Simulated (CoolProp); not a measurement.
A single-stage vapour-compression cycle with the fluid: evaporating at 328.15 K (dew point), condensing at 398.15 K (bubble point), superheat 10 K, subcooling 2 K, compressor efficiency 0.6, no pressure losses. The same conditions are run with several fluids, on thermodynamics alone (safety and materials aside).

Model: reference Helmholtz-energy equation of state of each fluid (R114: Platzer 1990; hexamethyldisiloxane (MM): Thol 2016; R141b: Lemmon 2006; R1224YDZ: Akasaka 2023; benzene: Thol 2012; isopentane: Lemmon 2006), in CoolProp. The equations of Platzer and Polt are older, rougher fits.

```json
[
 {"fluid": "R114", "cooling COP": "1.34", "pressure ratio": "4.46", "discharge temperature (K)": "406.5", "refrigerating effect (kJ/kg)": "44.4", "volumetric capacity (kJ/m³)": "1560"},
 {"fluid": "hexamethyldisiloxane (MM)", "cooling COP": "1.53", "pressure ratio": "9.10", "discharge temperature (K)": "398.2", "refrigerating effect (kJ/kg)": "89.4", "volumetric capacity (kJ/m³)": "113"},
 {"fluid": "R141b", "cooling COP": "2.05", "pressure ratio": "5.36", "discharge temperature (K)": "425.0", "refrigerating effect (kJ/kg)": "133", "volumetric capacity (kJ/m³)": "1250"},
 {"fluid": "R1224YDZ", "cooling COP": "1.55", "pressure ratio": "5.02", "discharge temperature (K)": "408.6", "refrigerating effect (kJ/kg)": "66.8", "volumetric capacity (kJ/m³)": "1500"},
 {"fluid": "benzene", "cooling COP": "2.26", "pressure ratio": "7.74", "discharge temperature (K)": "435.3", "refrigerating effect (kJ/kg)": "292", "volumetric capacity (kJ/m³)": "360"},
 {"fluid": "isopentane", "cooling COP": "1.69", "pressure ratio": "5.03", "discharge temperature (K)": "399.8", "refrigerating effect (kJ/kg)": "158", "volumetric capacity (kJ/m³)": "1040"}
]
```

The compression ends wet for: hexamethyldisiloxane (MM).
